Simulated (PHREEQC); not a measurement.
PHREEQC input (ion-association model, wateq4f.dat):

```
SOLUTION_SPECIES
  PO4-3 + 3H+ = H3PO4  # constants of phreeqc.dat
    -log_k 21.721
    -delta_h -10.1 kJ
SOLUTION 1
  temp 25
  units mol/kgw
  pH 7 charge
  P 0.0837
  K 0.447
  I 0.18
  Na 0.0094
END
```

Output (species under 1e-10 mol/kgw left out):

```
Initial solution 1.

-----------------------------Solution composition------------------------------

	Elements           Molality       Moles

	I                 1.800e-01   1.800e-01
	K                 4.470e-01   4.470e-01
	Na                9.400e-03   9.400e-03
	P                 8.370e-02   8.370e-02

----------------------------Description of solution----------------------------

                                       pH  =  12.346      Charge balance
                                       pe  =   4.000
                        Activity of water  =   0.987
                 Ionic strength (mol/kgw)  =   6.830e-01
                       Mass of water (kg)  =   1.000e+00
                 Total alkalinity (eq/kg)  =   1.927e-01
                       Temperature (°C)  =  25.00
                  Electrical balance (eq)  =  -6.469e-10
 Percent error, 100*(Cat-|An|)/(Cat+|An|)  =  -0.00
                               Iterations  =  12
                                  Total H  = 1.110593e+02
                                  Total O  = 5.587709e+01

----------------------------Distribution of species----------------------------

                                               Log       Log       Log    mole V
   Species          Molality    Activity  Molality  Activity     Gamma  cm³/mol

   OH-             3.607e-02   2.193e-02    -1.443    -1.659    -0.216     (0)
   H2O             5.551e+01   9.872e-01     1.744    -0.006     0.000     18.07
I             1.800e-01
   I-              1.800e-01   1.346e-01    -0.745    -0.871    -0.126     (0)
K             4.470e-01
   K+              4.456e-01   2.773e-01    -0.351    -0.557    -0.206     (0)
   KHPO4-          1.437e-03   9.693e-04    -2.843    -3.014    -0.171     (0)
Na            9.400e-03
   Na+             9.366e-03   6.618e-03    -2.028    -2.179    -0.151     (0)
   NaHPO4-         3.428e-05   2.313e-05    -4.465    -4.636    -0.171     (0)
P             8.370e-02
   PO4-3           7.293e-02   1.793e-03    -1.137    -2.746    -1.609     (0)
   HPO4-2          9.304e-03   1.792e-03    -2.031    -2.747    -0.715     (0)
   KHPO4-          1.437e-03   9.693e-04    -2.843    -3.014    -0.171     (0)
   NaHPO4-         3.428e-05   2.313e-05    -4.465    -4.636    -0.171     (0)
   H2PO4-          1.928e-08   1.301e-08    -7.715    -7.886    -0.171     (0)

------------------------------Saturation indices-------------------------------

  Phase               SI** log IAP   log K(298 K,   1 atm)

  H2(g)           -32.69    -35.84   -3.15  H2
  H2O(g)           -1.52     -0.01    1.51  H2O
  O2(g)           -17.81    -20.71   -2.89  O2

**For a gas, SI = log10(fugacity). Fugacity = pressure * phi / 1 atm.
  For ideal gases, phi = 1.
```

No solid was allowed to form. H3PO4, which wateq4f.dat lacks, is added to it with the constant of phreeqc.dat. Rows of some solids may be left out of the saturation table. The pe isn't typed and stays at its default of 4, so the indices of metals, sulfur and redox gases mean little.
